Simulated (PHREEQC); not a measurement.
Part of a PHREEQC output (ion-association model, phreeqc.dat) (species under 1e-09 mol/kgw left out):

```
Initial solution 1.

-----------------------------Solution composition------------------------------

	Elements           Molality       Moles

	P                 2.300e-02   2.300e-02
	S(6)              1.000e-04   1.000e-04

----------------------------Description of solution----------------------------

                                       pH  =   2.025      Charge balance
                                       pe  =   4.000
    Specific Conductance (µS/cm,  25°C)  = 3683
                        Density (g/cm³)  =   0.99836
                               Volume (L)  =   1.00391
                        Activity of water  =   0.999
                 Ionic strength (mol/kgw)  =   1.042e-02
                       Mass of water (kg)  =   1.000e+00
                 Total alkalinity (eq/kg)  =  -2.320e-02
                       Temperature (°C)  =  25.00
                  Electrical balance (eq)  =   2.560e-16
 Percent error, 100*(Cat-|An|)/(Cat+|An|)  =   0.00
                               Iterations  =   9
                                  Total H  = 1.110816e+02
                                  Total O  = 5.559862e+01

----------------------------Distribution of species----------------------------

                                               Log       Log       Log    mole V
   Species          Molality    Activity  Molality  Activity     Gamma  cm³/mol

   H+              1.036e-02   9.451e-03    -1.985    -2.025    -0.040      0.00
   H2O             5.551e+01   9.994e-01     1.744    -0.000     0.000     18.07
P             2.300e-02
   H3PO4           1.280e-02   1.283e-02    -1.893    -1.892     0.001     47.41
   H2PO4-          1.020e-02   9.218e-03    -1.991    -2.035    -0.044     33.28
   HPO4-2          9.131e-08   6.056e-08    -7.039    -7.218    -0.178      6.98
S(6)          1.000e-04
   SO4-2           5.966e-05   3.952e-05    -4.224    -4.403    -0.179     14.78
   HSO4-           4.034e-05   3.632e-05    -4.394    -4.440    -0.046     40.34

------------------------------Saturation indices-------------------------------

  Phase               SI** log IAP   log K(298 K,   1 atm)

  H2(g)           -12.10    -15.20   -3.10  H2
  H2O(g)           -1.50     -0.00    1.50  H2O
  O2(g)           -59.09    -61.98   -2.89  O2

**For a gas, SI = log10(fugacity). Fugacity = pressure * phi / 1 atm.
  For ideal gases, phi = 1.
```

What share of the P does its main species hold, and what mean charge does dissolved P carry?

H3PO4 holds 56 % of the P; over all its species the charge per P is -0.44.

No solid was allowed to form. Rows of some solids may be left out of the saturation table. The pe isn't typed and stays at its default of 4, so the indices of metals, sulfur and redox gases mean little.
